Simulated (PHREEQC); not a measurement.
Part of a PHREEQC output (ion-association model, wateq4f.dat) (species under 1e-09 mol/kgw left out):

```
Initial solution 1.

-----------------------------Solution composition------------------------------

	Elements           Molality       Moles

	Cl                2.000e-04   2.000e-04
	Mn(2)             2.500e-01   2.500e-01
	S(6)              2.500e-01   2.500e-01
	Zn                1.000e-04   1.000e-04

----------------------------Description of solution----------------------------

                                       pH  =   5.796      Charge balance
                                       pe  =   4.000
                        Activity of water  =   0.994
                 Ionic strength (mol/kgw)  =   3.730e-01
                       Mass of water (kg)  =   1.000e+00
                 Total alkalinity (eq/kg)  =   1.568e-16
                       Temperature (°C)  =  75.00
                  Electrical balance (eq)  =   6.286e-15
 Percent error, 100*(Cat-|An|)/(Cat+|An|)  =   0.00
                               Iterations  =  41
                                  Total H  = 1.110125e+02
                                  Total O  = 5.650623e+01

----------------------------Distribution of species----------------------------

                                               Log       Log       Log    mole V
   Species          Molality    Activity  Molality  Activity     Gamma  cm³/mol

   H+              2.113e-06   1.600e-06    -5.675    -5.796    -0.121      0.00
   OH-             1.923e-07   1.212e-07    -6.716    -6.916    -0.200     (0)
   H2O             5.551e+01   9.942e-01     1.744    -0.003     0.000     18.48
Cl            2.000e-04
   Cl-             1.840e-04   1.175e-04    -3.735    -3.930    -0.195     (0)
   MnCl+           1.595e-05   1.079e-05    -4.797    -4.967    -0.170     (0)
   ZnCl+           2.581e-08   1.670e-08    -7.588    -7.777    -0.189     (0)
Mn(2)         2.500e-01
   MnSO4           1.567e-01   1.708e-01    -0.805    -0.768     0.037     (0)
   Mn+2            9.324e-02   2.253e-02    -1.030    -1.647    -0.617     (0)
   MnOH+           1.745e-05   1.180e-05    -4.758    -4.928    -0.170     (0)
   MnCl+           1.595e-05   1.079e-05    -4.797    -4.967    -0.170     (0)
S(6)          2.500e-01
   MnSO4           1.567e-01   1.708e-01    -0.805    -0.768     0.037     (0)
   SO4-2           9.317e-02   1.883e-02    -1.031    -1.725    -0.694     (0)
   ZnSO4           4.502e-05   4.906e-05    -4.347    -4.309     0.037     (0)
   Zn(SO4)2-2      2.168e-05   5.401e-06    -4.664    -5.267    -0.604     (0)
   HSO4-           1.573e-05   1.042e-05    -4.803    -4.982    -0.179     (0)
Zn            1.000e-04
   ZnSO4           4.502e-05   4.906e-05    -4.347    -4.309     0.037     (0)
   Zn+2            3.307e-05   7.992e-06    -4.481    -5.097    -0.617     (0)
   Zn(SO4)2-2      2.168e-05   5.401e-06    -4.664    -5.267    -0.604     (0)
   ZnOH+           1.984e-07   1.401e-07    -6.703    -6.853    -0.151     (0)
   ZnCl+           2.581e-08   1.670e-08    -7.588    -7.777    -0.189     (0)

------------------------------Saturation indices-------------------------------

  Phase               SI** log IAP   log K(348 K,   1 atm)

  Bianchite        -5.06     -6.84   -1.78  ZnSO4:6H2O
  Birnessite      -14.07     29.53   43.60  MnO2
  Goslarite        -5.23     -6.84   -1.61  ZnSO4:7H2O
  H2(g)           -19.59    -22.93   -3.34  H2
  H2O(g)           -0.40     -0.00    0.40  H2O
  Hausmannite      -1.02     49.42   50.44  Mn3O4
  Manganite        -5.60     19.74   25.34  MnOOH
  MnCl2:4H2O      -14.06     -9.52    4.54  MnCl2:4H2O
  MnSO4            -4.41     -3.37    1.04  MnSO4
  Nsutite         -13.03     29.53   42.56  MnO2
  O2(g)           -29.61    -32.71   -3.10  O2
  Pyrochroite      -5.26      9.94   15.20  Mn(OH)2
  Pyrolusite       -4.99     29.53   34.53  MnO2
  Zincite(c)       -2.35      6.49    8.84  ZnO
  Zincosite        -7.81     -6.82    0.99  ZnSO4
  Zn(OH)2-a        -5.96      6.49   12.45  Zn(OH)2
  Zn(OH)2-b        -5.26      6.49   11.75  Zn(OH)2
  Zn(OH)2-c        -5.71      6.49   12.20  Zn(OH)2
  Zn(OH)2-e        -5.01      6.49   11.50  Zn(OH)2
  Zn(OH)2-g        -5.22      6.49   11.71  Zn(OH)2
  Zn2(OH)2SO4      -7.83     -0.33    7.50  Zn2(OH)2SO4
  Zn2(OH)3Cl      -11.94      3.26   15.20  Zn2(OH)3Cl
  Zn3O(SO4)2      -19.65     -7.15   12.49  ZnO:2ZnSO4
  Zn4(OH)6SO4     -15.75     12.65   28.40  Zn4(OH)6SO4
  Zn5(OH)8Cl2     -25.50     13.00   38.50  Zn5(OH)8Cl2
  ZnCl2           -18.15    -12.96    5.19  ZnCl2
  ZnMetal         -34.98    -13.10   21.89  Zn
  ZnO(a)           -4.82      6.49   11.31  ZnO
  ZnSO4:H2O        -5.13     -6.82   -1.69  ZnSO4:H2O

**For a gas, SI = log10(fugacity). Fugacity = pressure * phi / 1 atm.
  For ideal gases, phi = 1.
```

Question: What share of the Cl does its main species hold, and what mean charge does dissolved Cl carry?

Answer: Cl- holds 92 % of the Cl; over all its species the charge per Cl is -0.84.

Precipitation was switched off in this run. Constants without temperature data keep their 25 °C values here. Rows of some solids may be left out of the saturation table. The pe isn't typed and stays at its default of 4, so the indices of metals, sulfur and redox gases mean little. Solids whose constants lack an enthalpy keep their 25 °C log K in the table.
